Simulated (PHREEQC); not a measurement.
Part of a PHREEQC output (ion-association model, phreeqc.dat) (species under 1e-09 mol/kgw left out):

```
Initial solution 1.

-----------------------------Solution composition------------------------------

	Elements           Molality       Moles

	F                 3.650e-04   3.650e-04
	N(-3)             1.720e-04   1.720e-04
	Si                3.600e-05   3.600e-05

----------------------------Description of solution----------------------------

                                       pH  =   3.882      Charge balance
                                       pe  =   4.000
    Specific Conductance (µS/cm,  25°C)  = 75
                        Density (g/cm³)  =   0.99705
                               Volume (L)  =   1.00297
                        Activity of water  =   1.000
                 Ionic strength (mol/kgw)  =   3.059e-04
                       Mass of water (kg)  =   1.000e+00
                 Total alkalinity (eq/kg)  =  -1.930e-04
                       Temperature (°C)  =  25.00
                  Electrical balance (eq)  =   1.443e-14
 Percent error, 100*(Cat-|An|)/(Cat+|An|)  =   0.00
                               Iterations  =   8
                                  Total H  = 1.110135e+02
                                  Total O  = 5.550636e+01

----------------------------Distribution of species----------------------------

                                               Log       Log       Log    mole V
   Species          Molality    Activity  Molality  Activity     Gamma  cm³/mol

   H+              1.339e-04   1.313e-04    -3.873    -3.882    -0.008      0.00
   H2O             5.551e+01   1.000e+00     1.744    -0.000     0.000     18.07
F             3.650e-04
   F-              3.058e-04   2.997e-04    -3.515    -3.523    -0.009     -1.33
   HF              5.903e-05   5.903e-05    -4.229    -4.229     0.000     12.50
   HF2-            6.927e-08   6.789e-08    -7.159    -7.168    -0.009     22.05
N(-3)         1.720e-04
   NH4+            1.720e-04   1.686e-04    -3.764    -3.773    -0.009     17.95
Si            3.600e-05
   H4SiO4          3.600e-05   3.600e-05    -4.444    -4.444     0.000     52.08

------------------------------Saturation indices-------------------------------

  Phase               SI** log IAP   log K(298 K,   1 atm)

  Chalcedony       -0.89     -4.44   -3.55  SiO2
  H2(g)           -15.81    -18.91   -3.10  H2
  H2O(g)           -1.50     -0.00    1.50  H2O
  NH3(g)          -10.93     -9.14    1.80  NH3
  O2(g)           -51.66    -54.55   -2.89  O2
  Quartz           -0.46     -4.44   -3.98  SiO2
  SiO2(a)          -1.73     -4.44   -2.71  SiO2

**For a gas, SI = log10(fugacity). Fugacity = pressure * phi / 1 atm.
  For ideal gases, phi = 1.
```

**Question.** What share of the F does its main species hold, and what mean charge does dissolved F carry?

**Answer.** F- holds 84 % of the F; over all its species the charge per F is -0.84.

Precipitation was switched off in this run. SiF6-2 is the database's only silicon fluoride. Rows of some solids may be left out of the saturation table. The pe isn't typed and stays at its default of 4, so the indices of metals, sulfur and redox gases mean little.
